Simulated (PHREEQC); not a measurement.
Dissolve 0.24 mmol/kgw CaSO4 and 3.3 mmol/kgw NaF at 20 °C. Closed to the air; pH follows from the charge balance.

Equilibrium calculation in PHREEQC: ion-association model, phreeqc.dat.

Question: Give the saturation index SI = log(IAP/K) of Gypsum (CaSO4:2H2O), Fluorite (CaF2), before anything precipitates. Which could form?

Answer: Gypsum -2.92; Fluorite +1.89. Supersaturated: Fluorite. (pH 7.43.)

A positive SI says that a solid can form, not how fast.
